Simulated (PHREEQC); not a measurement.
## Acid mine or pickling water (model solution)

A made-up water analysis in mg/kgw, 20 °C, pH 3.01, pe 12.1:

```csv
constituent,mg/kgw
Na,120
K,0.000176
Ca,39.3
Mg,22.2
Cl,93.9
S(6) as SO4,397
Cu(2),0.308
Sr,14.4
Ba,2.75
```

Valence states are taken as typed.

All values are PHREEQC results (ion-association model, wateq4f.dat), not measurements.

Each row changes one thing in this solution. This is a speciation only: nothing precipitates in the calculation.

| case | ionic strength (mol/kgw) | SO4-2 (mol/kgw) | Ca+2 (mol/kgw) | Mg+2 (mol/kgw) | HSO4- (mol/kgw) | CaSO4 (mol/kgw) | SI of Celestite (SrSO4) | SI of Gypsum (CaSO4:2H2O) |
|---|---|---|---|---|---|---|---|---|
| as made | 0.0147 | 0.00343 | 0.000781 | 0.000715 | 0.000206 | 0.000199 | -0.13 | -1.40 |
| temperature from 20 to 80 °C at the same typed pH | 0.0130 | ? | 0.000750 | 0.000517 | 0.000717 | 0.000227 | +0.02 | -1.39 |
| Cl from 93.9 to 282 mg/kgw | 0.0175 | ? | 0.000790 | 0.000724 | 0.000202 | ? | -0.15 | -1.42 |
| all concentrations times 4 at the same typed pH | 0.0525 | 0.0125 | 0.00260 | 0.00234 | 0.000597 | 0.00131 | +0.70 | -0.58 |

Task: Complete the blanks.

Result: 
- temperature from 20 to 80 °C at the same typed pH, SO4-2 (mol/kgw): 0.00268
- Cl from 93.9 to 282 mg/kgw, SO4-2 (mol/kgw): 0.00346
- Cl from 93.9 to 282 mg/kgw, CaSO4 (mol/kgw): 0.000189

Species that the database lacks are ignored. Some of these states are supersaturated (in Barite, Celestite, for instance). Away from 25 °C the constants follow the database's enthalpies or fits; those with neither stay at their 25 °C values.
